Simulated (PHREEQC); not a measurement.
0.63 mol of Quartz (SiO2) reacts with 1 kg of water at 25 °C by the database's rate law, with 0.35 m² per mol, salt factor 1. Oxygen alone is held at its pressure in air (log pO2 = -0.68). CO2 from the air is kept out. Precipitation was switched off in this run.

Base run: PHREEQC, ion-association model, phreeqc.dat. Each further column changes one thing. The table gives dissolved Si (mol/kgw).

| time (s) | base | surface area ten times larger | temperature from 25 to 40 °C |
|---|---|---|---|
| 10000 | 4.48e-11 | 4.48e-10 | 2.55e-10 |
| 25100 | 1.12e-10 | 1.12e-9 | 6.40e-10 |
| 63100 | 2.83e-10 | 2.83e-9 | 1.61e-9 |
| 158000 | 7.08e-10 | 7.08e-9 | 4.03e-9 |
| 398000 | 1.78e-9 | 1.78e-8 | 1.01e-8 |
| 631000 | 2.83e-9 | 2.83e-8 | 1.61e-8 |
| 1580000 | 7.08e-9 | 7.08e-8 | 4.03e-8 |
| 3980000 | 1.78e-8 | 1.78e-7 | 1.01e-7 |
| 1.00e7 | 4.48e-8 | 4.47e-7 | 2.55e-7 |

 Away from 25 °C the constants follow the database's enthalpies or fits; those with neither stay at their 25 °C values.
